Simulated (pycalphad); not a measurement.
An equivalent pycalphad script:

```python
from pycalphad import Database, equilibrium, calculate, variables as v
import numpy as np
db = Database('COST507.tdb')
comps = ['AL', 'SI', 'C', 'VA']
phases = ['AL4C3', 'AL4SIC4', 'AL8SIC7', 'CSI', 'DIAMOND_A4', 'FCC_A1', 'GRAPHITE', 'LIQUID']
eq = equilibrium(db, comps, phases, {v.X('SI'): 0.0702, v.X('C'): 0.1062, v.T: np.arange(1850, 499, -75), v.P: 101325, v.N: 1}, output=['HM', 'SM'])
```

CALPHAD calculation (pycalphad, COST 507 light-alloy database (1999)), 1 atm. The data set is of 1999 and partly superseded. Amounts are mole fractions of atoms.

Results at three of the temperatures:

```
T = 1775.00 K, P = 101325 Pa, N = 1 mol of atoms
G = -105467 J/mol, H = 44912 J/mol, S = 84.72 J/(mol K)  (SER reference)
chemical potentials (J/mol): Al -108994, Si -122646, C -66761
phase             fraction      x(Al)      x(Si)       x(C)
LIQUID              0.7564     0.9064     0.0912     0.0024
AL4C3               0.2436     0.5664     0.0051     0.4286
```

```
T = 725.00 K, P = 101325 Pa, N = 1 mol of atoms
G = -30665 J/mol, H = 2970 J/mol, S = 46.39 J/(mol K)  (SER reference)
chemical potentials (J/mol): Al -26188, Si -18450, C -73463
phase             fraction      x(Al)      x(Si)       x(C)
FCC_A1              0.7208     0.9953     0.0047   7.61e-14
AL4SIC4             0.2390     0.4444     0.1111     0.4444
DIAMOND_A4          0.0403    5.7e-08     1.0000   1.35e-12
```

```
T = 575.00 K, P = 101325 Pa, N = 1 mol of atoms
G = -24220 J/mol, H = -1447 J/mol, S = 39.60 J/(mol K)  (SER reference)
chemical potentials (J/mol): Al -18844, Si -12999, C -73330
phase             fraction      x(Al)      x(Si)       x(C)
FCC_A1              0.7026     0.9994    0.00059      1e-14
AL8SIC7             0.2427     0.5000     0.0625     0.4375
DIAMOND_A4          0.0546   4.26e-10     1.0000      1e-14
```

Changes of the phase set, refined by bisection:

```tsv
T (°C)	phases above	phases below
1252.4	AL4C3 + liquid	AL4C3 + AL8SIC7 + liquid
1145.6	AL4C3 + AL8SIC7 + liquid	AL8SIC7 + liquid
612.9	AL8SIC7 + liquid	AL8SIC7 + fcc + liquid
604.5	AL8SIC7 + fcc + liquid	AL4SIC4 + fcc + liquid
577.0	AL4SIC4 + fcc + liquid	AL4SIC4 + diamond (Si) + fcc
424 ± 1	AL4SIC4 + diamond (Si) + fcc	AL8SIC7 + diamond (Si) + fcc
```

Database names, with the compositions (at.%) that they take in these runs: AL4C3: Al 57 C 43 Si 0; AL8SIC7: Al 50 C 44 Si 6; AL4SIC4: Al 44 C 44 Si 11. FCC_A1 is fcc; DIAMOND_A4 is diamond (Si).
